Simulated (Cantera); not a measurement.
Predominance diagram of Mg at 900 K against the partial pressures of O₂ and Br₂ (log10, bar). Cantera with NASA thermochemical tables; ideal gases at 1 bar, condensed phases pure. Candidates: Mg(s), MgBr₂(s), MgO(s). Only these pure phases compete in this equilibrium. Not in the tables: oxide halides.

```
log p(Br₂) \ log p(O₂)
        columns: -18, -16.6, -15.2, -13.8, -12.5, -11.1, -9.7, -8.3, -6.9, -5.5, -4.2, -2.8, -1.4, 0
      0  A A A A A A B B B B B B B B
     -2  A A A B B B B B B B B B B B
     -4  B B B B B B B B B B B B B B
     -6  B B B B B B B B B B B B B B
     -8  B B B B B B B B B B B B B B
    -10  B B B B B B B B B B B B B B
    -12  B B B B B B B B B B B B B B
    -14  B B B B B B B B B B B B B B
    -16  B B B B B B B B B B B B B B
    -18  B B B B B B B B B B B B B B
    -20  B B B B B B B B B B B B B B
    -22  B B B B B B B B B B B B B B
    -24  B B B B B B B B B B B B B B
    -26  B B B B B B B B B B B B B B
```

A: MgBr₂(s); B: MgO(s).
